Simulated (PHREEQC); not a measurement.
Predominance of Ag at 25 °C: total Ag 0.002 mol/kgw, in an inert sodium salt; pH is set by adding NaOH or an inert acid, and the ionic strength runs from 0.11 to 0.25 mol/kgw over the map. No CO2 enters from the air. The second axis is pe, inside the stability field of water, with full redox equilibrium. Solids allowed: Ag2O, AgMetal. Others were left out.  Each point names the form that holds most of the Ag.

Computed with PHREEQC (ion-association model, wateq4f.dat).

Q: Which form predominates at each of these points? (1) pH 1, pe 17 (Eh 1.01 V); (2) pH 1, pe 13 (Eh 0.77 V); (3) pH 9, pe -7 (Eh -0.41 V); (4) pH 8, pe 9 (Eh 0.53 V).

A: (1) Ag+; (2) Ag+; (3) AgMetal (solid); (4) AgMetal (solid).

Phases and species missing from the database can't appear, and slow reactions may keep a real system off this map.
